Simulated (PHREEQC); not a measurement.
PHREEQC input (ion-association model, wateq4f.dat):

```
SOLUTION_MASTER_SPECIES
  Amm  AmmH+  0  AmmH  17.031  # ammonia with no redox link, constants of NH4+
SOLUTION_SPECIES
  AmmH+ = AmmH+
    -log_k 0
  AmmH+ = Amm + H+
    -log_k -9.252
    -delta_h 12.48 kcal
    -analytic 0.6322 -0.001225 -2835.76
    -gamma 2.5 0.0
  AmmH+ + SO4-2 = AmmHSO4-
    -log_k 1.11
    -gamma 5.0 0.0
PHASES
  Amm(g)
    Amm = Amm
    -log_k 1.770
    -delta_h -8.170 kcal
EXCHANGE_SPECIES
  AmmH+ + X- = AmmHX
    -log_k 0.6
SOLUTION 1
  temp 53
  units mmol/kgw
  pH 7 charge
  Na 24.036
  B 0.072
  Br 0.15
  K 0.15
SOLUTION 2
  temp 53
  units mmol/kgw
  pH 7 charge
  Amm 2.9
  Si 0.0047
END
SELECTED_OUTPUT 1
  -reset false
  -pH true
  -pe true
  -ionic_strength true
  -water true
  -totals Amm B Br K Na Si
  -molalities H+ H3BO3 Br- K+ Na+ H4SiO4 H3SiO4- H2SiO4-2 H2BO3- O2
    OH- AmmH+ Amm
  -saturation_indices Chalcedony
PRINT
  -reset false
MIX 1
  1 1
  2 0
EQUILIBRIUM_PHASES 1
  O2(g) -0.68 10
END
# ... the last block is repeated for the other 10 points of share of solution B
```

Selected output (columns that matter, 11 of 11 rows; share of solution B added in front):

```
share of solution B	pH	mu	Amm	B	Br	K	Na	Si	m_H+	m_Br-	m_K+	m_Na+	m_H4SiO4	si_Chalcedony
0	11.509	0.024186	0	7.2e-05	0.00015	0.00015	0.024036	0	3.5333e-12	0.00015	0.00015	0.024036	0	-1000
0.1	11.466	0.021768	0.00029	6.48e-05	0.000135	0.000135	0.021632	4.7e-07	3.8801e-12	0.000135	0.000135	0.021632	3.5638e-09	-5.1911
0.2	11.418	0.01935	0.00058	5.76e-05	0.00012	0.00012	0.019229	9.4e-07	4.3101e-12	0.00012	0.00012	0.019229	8.1357e-09	-4.8329
0.3	11.364	0.016932	0.00087	5.04e-05	0.000105	0.000105	0.016825	1.41e-06	4.8579e-12	0.000105	0.000105	0.016825	1.4146e-08	-4.593
0.4	11.301	0.014514	0.00116	4.32e-05	9e-05	9e-05	0.014422	1.88e-06	5.5812e-12	9e-05	9e-05	0.014422	2.2309e-08	-4.3954
0.5	11.226	0.012096	0.00145	3.6e-05	7.5e-05	7.5e-05	0.012018	2.35e-06	6.583e-12	7.5e-05	7.5e-05	0.012018	3.3896e-08	-4.2141
0.6	11.134	0.0096786	0.00174	2.88e-05	6e-05	6e-05	0.0096144	2.82e-06	8.0675e-12	6e-05	6e-05	0.0096144	5.1428e-08	-4.0333
0.7	11.015	0.0072621	0.00203	2.16e-05	4.5e-05	4.5e-05	0.0072108	3.29e-06	1.0507e-11	4.5e-05	4.5e-05	0.0072108	8.0682e-08	-3.8381
0.8	10.846	0.0048476	0.00232	1.44e-05	3e-05	3e-05	0.0048072	3.76e-06	1.5296e-11	3e-05	3e-05	0.0048072	1.3848e-07	-3.6037
0.9	10.557	0.0024406	0.00261	7.2e-06	1.5e-05	1.5e-05	0.0024036	4.23e-06	2.9215e-11	1.5e-05	1.5e-05	0.0024036	3.0284e-07	-3.2642
1	9.5419	0.0002265	0.0029	0	0	0	0	4.7e-06	2.9228e-10	0	0	0	2.1484e-06	-2.4136
```

Constants without temperature data keep their 25 °C values here.
